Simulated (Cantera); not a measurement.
CH3SiCl3 + C2H2 + H2 (silicon carbide growth)

Feed: 1 mol CH3SiCl3, 0.11 mol C2H2, 35 mol H2.

Method: chemical equilibrium by Gibbs-energy minimisation in Cantera with the NASA 1993 tables (ideal gas, pure condensed phases). Candidate condensed phases: C, C6H6, C7H8, C8H18, Si, SiC; 109 gas species. The feed counts by its element totals alone. The tables' values for SiCl3 are old estimates. Kinetics and transport are ignored.

### Question
Map the stable condensed phases over T = 1025, 1125, 1225, 1325, 1425, 1525, 1625, 1725, 1825, 1925, 2025, 2125, 2225, 2325 K and P in Pa = 100, 270, 720, 1900, 5200, 14000, 37000, 100000.

### Answer
```
T in K \ P in Pa
            100    270    720   1900   5200  14000  37000 100000
   2325       A      A      A      B      B      B      C      C
   2225       A      A      B      B      B      B      B      B
   2125       B      B      B      B      B      B      B      B
   2025       B      B      B      B      B      B      B      B
   1925       B      B      B      B      B      B      B      B
   1825       B      B      B      B      B      B      B      B
   1725       B      B      B      B      B      B      B      B
   1625       B      B      B      B      B      B      B      B
   1525       B      B      B      B      B      B      B      B
   1425       B      B      B      B      B      B      B      B
   1325       B      B      B      B      B      B      B      B
   1225       B      B      B      B      B      B      B      C
   1125       B      B      B      B      B      B      C      C
   1025       B      B      B      B      B      B      C      C
```
A: C; B: C + SiC; C: SiC.
